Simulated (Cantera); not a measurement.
An isothermal, constant-pressure homogeneous reactor starts with C2H4 : O2 : N2 = 0.01 : 0.0021 : 1 (molar parts), equivalence ratio 14, at 1175 K and 5.00 bar. Integrator tolerance rtol = 1e-08.

Detailed kinetics in Cantera: GRI-Mech 3.0 (53 species, 325 reactions). GRI-Mech 3.0 was tuned for natural gas; its chemistry of ethylene as a main component is partial and can be far from experiment. GRI-Mech 3.0 stops at C3 and has no aromatics, soot or wall deposition, so with more carbon than oxygen in the feed, carbon stays in small species such as C2H2 where larger ones or solid carbon would form.

What does this change do: temperature 1175 to 1498 K?


```json
[
 {"quantity": "x(C2H4) at 40.0 s", "before": "0.00239 (gas-phase equilibrium 0.000359)", "after": "0.000116 (gas-phase equilibrium 1.32e-5)"},
 {"quantity": "x(O2) at 40.0 s", "before": "<1e-12 (gas-phase equilibrium <1e-12)", "after": "<1e-12 (gas-phase equilibrium <1e-12)"},
 {"quantity": "x(CH4) at 40.0 s", "before": "0.00184 (gas-phase equilibrium 0.00406)", "after": "0.000461 (gas-phase equilibrium 0.000151)"},
 {"quantity": "x(CH2CO) at 40.0 s", "before": "4.51e-8 (gas-phase equilibrium 2.10e-9)", "after": "1.78e-8 (gas-phase equilibrium 9.92e-10)"},
 {"quantity": "x(CH3) at 40.0 s", "before": "9.67e-8 (gas-phase equilibrium 5.75e-8)", "after": "6.95e-7 (gas-phase equilibrium 2.20e-7)"},
 {"quantity": "x(HCN) at 40.0 s", "before": "4.87e-9 (gas-phase equilibrium 0.00923)", "after": "1.47e-6 (gas-phase equilibrium 0.0137)"}
]
```
